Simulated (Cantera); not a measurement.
Cantera run:

```python
import numpy as np
import cantera as ct

gas_names = """
    H H2O2
""".split()
cond_names = """
    SrO(s) SrO(L) Sr(a) Sr(b) Sr(L)
""".split()


# ... load() reads the species with a 1 bar reference pressure and builds the phases ...
species = {s.name: s for s in load("nasa_gas.yaml", gas_names) + load("nasa_condensed.yaml", cond_names)}
# Each term lists the table entries of one substance; the one whose range holds T is used.
reactions = {
    '2 H(g) + 2 SrO = H2O2(g) + 2 Sr':
        [(-2, ['H']), (-2, ['SrO(s)', 'SrO(L)']), (1, ['H2O2']), (2, ['Sr(a)', 'Sr(b)', 'Sr(L)'])],
}


def pick(names, T):
    return next(species[n] for n in names if species[n].thermo.min_temp <= T <= species[n].thermo.max_temp)


results = []
for label, terms in reactions.items():
    print(label)
    print("     T/K   dH/kJ  dS/(J/K)   dG/kJ   log10 K")
    for T in [598, 798, 998, 1198, 1398, 1598, 1798, 1998, 2198]:
        used = [(nu, pick(names, T)) for nu, names in terms]
        dH = sum(nu * s.thermo.h(T) for nu, s in used) / 1e6
        dS = sum(nu * s.thermo.s(T) for nu, s in used) / 1e3
        dG = dH - T * dS / 1e3
        logK = -dG * 1e6 / (ct.gas_constant * T * np.log(10))
        results.append((label, T, dH, dS, dG, logK, [s.name for _, s in used]))
        print(f"{T:8g} {dH:8.1f} {dS:8.1f} {dG:8.1f} {logK:8.2f}")
```

Result:

```
2 H(g) + 2 SrO = H2O2(g) + 2 Sr
     T/K   dH/kJ  dS/(J/K)   dG/kJ   log10 K
     598    601.1    -20.9    613.6   -53.60
     798    594.7    -30.1    618.7   -40.50
     998    590.2    -35.0    625.1   -32.72
    1198    602.2    -23.3    630.1   -27.47
    1398    598.8    -26.0    635.0   -23.73
    1598    595.2    -28.3    640.5   -20.94
    1798    591.5    -30.5    646.4   -18.78
    1998    587.6    -32.6    652.7   -17.06
    2198    583.4    -34.6    659.4   -15.67
```

Source: NASA polynomial tables (part measured, part estimated), evaluated in Cantera. Condensed species are held in their standard states even where they would react or evaporate.
